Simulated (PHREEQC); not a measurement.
Part of a PHREEQC output (ion-association model, phreeqc.dat) (species under 1e-09 mol/kgw left out):

```
Initial solution 1.

-----------------------------Solution composition------------------------------

	Elements           Molality       Moles

	Cl                3.800e-02   3.800e-02
	Mn(2)             5.000e-05   5.000e-05
	S(6)              4.950e-03   4.950e-03
	Zn                4.900e-03   4.900e-03

----------------------------Description of solution----------------------------

                                       pH  =   1.537      Charge balance
                                       pe  =   4.000
    Specific Conductance (µS/cm,  60°C)  = 25643
                        Density (g/cm³)  =   0.98460
                               Volume (L)  =   1.01786
                        Activity of water  =   0.999
                 Ionic strength (mol/kgw)  =   4.798e-02
                       Mass of water (kg)  =   1.000e+00
                 Total alkalinity (eq/kg)  =  -3.800e-02
                       Temperature (°C)  =  60.00
                  Electrical balance (eq)  =   8.704e-17
 Percent error, 100*(Cat-|An|)/(Cat+|An|)  =   0.00
                               Iterations  =   9
                                  Total H  = 1.110504e+02
                                  Total O  = 5.552602e+01

----------------------------Distribution of species----------------------------

                                               Log       Log       Log    mole V
   Species          Molality    Activity  Molality  Activity     Gamma  cm³/mol

   H+              3.431e-02   2.906e-02    -1.465    -1.537    -0.072      0.00
   H2O             5.551e+01   9.986e-01     1.744    -0.001     0.000     18.32
Cl            3.800e-02
   Cl-             3.725e-02   3.003e-02    -1.429    -1.522    -0.094     18.30
   ZnCl+           7.007e-04   5.663e-04    -3.154    -3.247    -0.092      8.87
   ZnCl2           1.997e-05   2.020e-05    -4.700    -4.695     0.005     56.45
   MnCl+           3.061e-06   2.502e-06    -5.514    -5.602    -0.088      1.23
   ZnCl3-          1.016e-06   8.211e-07    -5.993    -6.086    -0.092     18.59
   ZnCl4-2         3.547e-08   1.584e-08    -7.450    -7.800    -0.350    148.43
   MnCl2           3.243e-08   3.279e-08    -7.489    -7.484     0.005     57.30
Mn(2)         5.000e-05
   Mn+2            4.396e-05   2.045e-05    -4.357    -4.689    -0.332    -18.92
   MnCl+           3.061e-06   2.502e-06    -5.514    -5.602    -0.088      1.23
   MnSO4           2.950e-06   2.983e-06    -5.530    -5.525     0.005     12.23
   MnCl2           3.243e-08   3.279e-08    -7.489    -7.484     0.005     57.30
S(6)          4.950e-03
   HSO4-           3.695e-03   3.002e-03    -2.432    -2.523    -0.090     41.62
   SO4-2           1.015e-03   4.512e-04    -2.994    -3.346    -0.352     16.98
   ZnSO4           2.344e-04   2.370e-04    -3.630    -3.625     0.005     17.98
   MnSO4           2.950e-06   2.983e-06    -5.530    -5.525     0.005     12.23
   Zn(SO4)2-2      1.568e-06   6.829e-07    -5.805    -6.166    -0.361      7.45
Zn            4.900e-03
   Zn+2            3.942e-03   1.761e-03    -2.404    -2.754    -0.350    -26.78
   ZnCl+           7.007e-04   5.663e-04    -3.154    -3.247    -0.092      8.87
   ZnSO4           2.344e-04   2.370e-04    -3.630    -3.625     0.005     17.98
   ZnCl2           1.997e-05   2.020e-05    -4.700    -4.695     0.005     56.45
   Zn(SO4)2-2      1.568e-06   6.829e-07    -5.805    -6.166    -0.361      7.45
   ZnCl3-          1.016e-06   8.211e-07    -5.993    -6.086    -0.092     18.59
   ZnCl4-2         3.547e-08   1.584e-08    -7.450    -7.800    -0.350    148.43

------------------------------Saturation indices-------------------------------

  Phase               SI** log IAP   log K(333 K,   1 atm)

  H2(g)           -11.22    -14.36   -3.14  H2
  H2O(g)           -0.71     -0.00    0.71  H2O
  Hausmannite     -47.06      6.22   53.28  Mn3O4
  Manganite       -21.42      3.92   25.34  MnOOH
  O2(g)           -50.49    -53.55   -3.06  O2
  Pyrochroite     -16.82     -1.62   15.20  Mn(OH)2
  Pyrolusite      -26.91      9.46   36.37  MnO2:H2O
  Zn(OH)2(e)      -11.18      0.32   11.50  Zn(OH)2

**For a gas, SI = log10(fugacity). Fugacity = pressure * phi / 1 atm.
  For ideal gases, phi = 1.
```

Question: What share of the Zn does its main species hold, and what mean charge does dissolved Zn carry?

Answer: Zn+2 holds 80 % of the Zn; over all its species the charge per Zn is 1.75.

This is a speciation only: nothing precipitates in the calculation. Away from 25 °C the constants follow the database's enthalpies or fits; those with neither stay at their 25 °C values. Rows of some solids may be left out of the saturation table. The pe isn't typed and stays at its default of 4, so the indices of metals, sulfur and redox gases mean little. Solids whose constants lack an enthalpy keep their 25 °C log K in the table.
